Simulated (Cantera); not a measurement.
Cantera with NASA thermochemical tables; ideal gases at 1 bar, condensed phases pure. Values are per mole of reaction as written; species without (g) are pure solids or liquids, kept so even where they would boil at 1 bar.

Question: Between 473 and 973 K, where is each reaction favourable under standard conditions?
- 2 SO2(g) + 4 Mg(OH)2 → S2(g) + 8 OH(g) + 4 MgO

Answer: 
- 2 SO2(g) + 4 Mg(OH)2 → S2(g) + 8 OH(g) + 4 MgO: ΔG° is 1831 kJ at 473 K and 1314 kJ at 973 K; it stays positive (K < 1). ΔH° is 2298 kJ and ΔS° 1011 J/K at 973 K.
